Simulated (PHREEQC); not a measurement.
H3PO4 is added in steps, without added water, to 1 kg of water holding 8.7 mmol/kgw HF, 6.2 mmol/kgw CsF and 0.092 mmol/kgw H2SiF6, at 25 °C. O2 is buffered at 0.21 atm. The system is closed to CO2. Solids allowed: SiO2(a). Others were left out.

Base run: PHREEQC, ion-association model, wateq4f.dat. Each further column changes one thing. The table gives pH.

```json
[
 {"H3PO4 added (mol)": "0", "base": "3.09", "HF from 0.0087 to 0.00087 mol/kgw": "3.95", "diluted 10-fold with water": "3.43", "CsF left out": "2.66", "no solid may form": "3.09"},
 {"H3PO4 added (mol)": "0.00011", "base": "3.08", "HF from 0.0087 to 0.00087 mol/kgw": "3.91", "diluted 10-fold with water": "3.37", "CsF left out": "2.65", "no solid may form": "3.08"},
 {"H3PO4 added (mol)": "0.0001925", "base": "3.07", "HF from 0.0087 to 0.00087 mol/kgw": "3.88", "diluted 10-fold with water": "3.33", "CsF left out": "2.65", "no solid may form": "3.07"},
 {"H3PO4 added (mol)": "0.0003025", "base": "3.06", "HF from 0.0087 to 0.00087 mol/kgw": "3.84", "diluted 10-fold with water": "3.28", "CsF left out": "2.64", "no solid may form": "3.06"},
 {"H3PO4 added (mol)": "0.0004125", "base": "3.05", "HF from 0.0087 to 0.00087 mol/kgw": "3.80", "diluted 10-fold with water": "3.24", "CsF left out": "2.63", "no solid may form": "3.05"},
 {"H3PO4 added (mol)": "0.000495", "base": "3.04", "HF from 0.0087 to 0.00087 mol/kgw": "3.77", "diluted 10-fold with water": "3.21", "CsF left out": "2.62", "no solid may form": "3.04"},
 {"H3PO4 added (mol)": "0.000605", "base": "3.04", "HF from 0.0087 to 0.00087 mol/kgw": "3.74", "diluted 10-fold with water": "3.17", "CsF left out": "2.61", "no solid may form": "3.04"},
 {"H3PO4 added (mol)": "0.0006875", "base": "3.03", "HF from 0.0087 to 0.00087 mol/kgw": "3.71", "diluted 10-fold with water": "3.14", "CsF left out": "2.61", "no solid may form": "3.03"},
 {"H3PO4 added (mol)": "0.0007975", "base": "3.02", "HF from 0.0087 to 0.00087 mol/kgw": "3.68", "diluted 10-fold with water": "3.10", "CsF left out": "2.60", "no solid may form": "3.02"},
 {"H3PO4 added (mol)": "0.0009075", "base": "3.01", "HF from 0.0087 to 0.00087 mol/kgw": "3.65", "diluted 10-fold with water": "3.07", "CsF left out": "2.59", "no solid may form": "3.01"},
 {"H3PO4 added (mol)": "0.00099", "base": "3.00", "HF from 0.0087 to 0.00087 mol/kgw": "3.63", "diluted 10-fold with water": "3.05", "CsF left out": "2.58", "no solid may form": "3.00"},
 {"H3PO4 added (mol)": "0.0011", "base": "3.00", "HF from 0.0087 to 0.00087 mol/kgw": "3.60", "diluted 10-fold with water": "3.02", "CsF left out": "2.58", "no solid may form": "3.00"}
]
```

H3PO4, which wateq4f.dat lacks, is added to it with the constant of phreeqc.dat. SiF6-2 is the database's only silicon fluoride.
